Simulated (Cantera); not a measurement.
A freely propagating, adiabatic, planar premixed flame of 5.69 % C2H4, 19.8 % O2, 74.5 % N2, equivalence ratio 0.86, unburnt at 650 K and 0.454 atm; unity-Lewis-number transport, grid criteria slope 0.08 and curve 0.16, no radiation.

Cantera simulation using GRI-Mech 3.0 (53 species, 325 reactions); the numbers are that mechanism's predictions, not measurements. GRI-Mech 3.0 was tuned for natural gas; its chemistry of ethylene as a main component is partial and can be far from experiment. Unity Lewis numbers drop preferential diffusion, which matters most where H2 and H carry the flame. Burning velocities carry a grid error of a few per cent, more on coarse grids.

### Question
Predict: laminar burning velocity; thermal thickness; peak x(CH3); peak x(CO); peak x(HCN).

### Answer
| Quantity | Result |
|---|---|
| laminar burning velocity | 214 cm/s |
| thermal thickness | 0.544 mm |
| peak x(CH3) | 0.000720 |
| peak x(CO) | 0.0689 |
| peak x(HCN) | 1.41e-6 |
